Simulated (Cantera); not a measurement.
Input (Python, Cantera) and output of one run.

```python
import numpy as np
import cantera as ct

gas_names = """
    O2 N2O
""".split()
cond_names = """
    CrN(s) Cr2O3(s) Cr2O3(L)
""".split()


# ... load() reads the species with a 1 bar reference pressure and builds the phases ...
species = {s.name: s for s in load("nasa_gas.yaml", gas_names) + load("nasa_condensed.yaml", cond_names)}
# Each term lists the table entries of one substance; the one whose range holds T is used.
reactions = {
    '2 O2(g) + 2 CrN = N2O(g) + Cr2O3':
        [(-2, ['O2']), (-2, ['CrN(s)']), (1, ['N2O']), (1, ['Cr2O3(s)', 'Cr2O3(L)'])],
}


def pick(names, T):
    return next(species[n] for n in names if species[n].thermo.min_temp <= T <= species[n].thermo.max_temp)


results = []
for label, terms in reactions.items():
    print(label)
    print("     T/K   dH/kJ  dS/(J/K)   dG/kJ   log10 K")
    for T in [1100, 1175, 1250, 1325, 1400, 1475, 1550, 1625, 1700, 1775, 1850]:
        used = [(nu, pick(names, T)) for nu, names in terms]
        dH = sum(nu * s.thermo.h(T) for nu, s in used) / 1e6
        dS = sum(nu * s.thermo.s(T) for nu, s in used) / 1e3
        dG = dH - T * dS / 1e3
        logK = -dG * 1e6 / (ct.gas_constant * T * np.log(10))
        results.append((label, T, dH, dS, dG, logK, [s.name for _, s in used]))
        print(f"{T:8g} {dH:8.1f} {dS:8.1f} {dG:8.1f} {logK:8.2f}")
```

It prints:

```
2 O2(g) + 2 CrN = N2O(g) + Cr2O3
     T/K   dH/kJ  dS/(J/K)   dG/kJ   log10 K
    1100   -816.0   -181.7   -616.1    29.26
    1175   -815.5   -181.3   -602.5    26.79
    1250   -815.0   -180.9   -589.0    24.61
    1325   -814.6   -180.5   -575.4    22.68
    1400   -814.1   -180.2   -561.9    20.96
    1475   -813.7   -179.9   -548.4    19.42
    1550   -813.2   -179.6   -534.9    18.03
    1625   -812.8   -179.3   -521.4    16.76
    1700   -812.4   -179.1   -508.0    15.61
    1775   -812.1   -178.9   -494.6    14.55
    1850   -811.7   -178.7   -481.2    13.59
```

Standard-state values (1 bar) from the NASA 1993 polynomials, evaluated with Cantera. Condensed species are held in their standard states even where they would react or evaporate.
